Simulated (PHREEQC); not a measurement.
Solution (93 °C): 0.075 mol/kgw Li2SO4 and 0.17 mol/kgw Sr(NO3)2. Closed to the air; pH follows from the charge balance.

Equilibrium calculation in PHREEQC: ion-association model, phreeqc.dat.

Each row changes one thing in this solution. Precipitation was switched off in this run.

```csv
case,pH,ionic strength (mol/kgw),Sr+2 (mol/kgw),SrOH+ (mol/kgw)
as made,6.42,0.562,0.128,5.57e-9
diluted 5-fold with water,6.35,(withheld),0.0268,1.33e-9
Li2SO4 replaced by LiOH at the same molality,(withheld),(withheld),0.170,0.000273
temperature from 93 to 10 °C,7.22,0.586,(withheld),4.33e-8
Li2SO4 from 0.075 to 0.015 mol/kgw,6.22,0.516,0.160,(withheld)
```

Problem. Fill in the missing entries.

Solution. 
- diluted 5-fold with water, ionic strength (mol/kgw): 0.117
- Li2SO4 replaced by LiOH at the same molality, pH: 11.00
- Li2SO4 replaced by LiOH at the same molality, ionic strength (mol/kgw): 0.585
- temperature from 93 to 10 °C, Sr+2 (mol/kgw): 0.135
- Li2SO4 from 0.075 to 0.015 mol/kgw, SrOH+ (mol/kgw): 4.42e-9

Species that the database lacks are ignored. Some of these states are supersaturated (in Celestite, for instance). At this temperature some constants are extrapolated from 25 °C, and those without enthalpy data are left unchanged.
